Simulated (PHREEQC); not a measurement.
0.27 g of hydrous ferric oxide (600 m²/g; 0.2 weak and 0.005 strong sites per Fe, Dzombak-Morel constants, diffuse double layer) in 1 kg of water with 0.1 mol/kgw of an inert sodium salt and 0.00014 mol Ag2SO4, 0.0019 mol SrCl2 and 7.2e-06 mol CuCl2, at 25 °C; the pH is set by adding NaOH or the inert anion's acid. Oxygen is held at 0.21 atm. The system is closed to CO2. Precipitation was switched off in this run.

The numbers come from PHREEQC with the ion-association model, wateq4f.dat.

```csv
pH,S sorbed (%),Ag sorbed (%),Sr sorbed (%),Cu sorbed (%),surface charge σ (C/m²),surface potential ψ (mV)
4,86.1,0.0,0.0,2.5,0.203,122
4.5,81.0,0.0,0.0,18.3,0.181,116
5,70.7,0.1,0.0,61.9,0.151,107
5.5,54.3,0.3,0.0,91.6,0.121,96
6,34.1,1.0,0.0,98.5,0.093,83
6.5,15.8,2.2,0.1,99.7,0.068,69
7,4.8,3.4,0.1,99.9,0.045,52
7.5,1.0,4.4,0.2,99.9,0.024,31
8,0.2,5.9,0.6,99.8,0.007,9
8.5,0.0,10.2,2.2,99.7,-0.007,-10
9,0.0,17.9,5.9,99.1,-0.014,-19
9.5,0.0,24.9,9.7,95.3,-0.017,-22
10,0.0,28.5,12.0,71.9,-0.018,-23
```

Along this series the solution becomes supersaturated in solids that the run did not let form, among them Tenorite, Cerargyrite. Species that the database lacks are ignored. The database's constant for dissolved Cu(OH)2 is higher than later reviews accept.
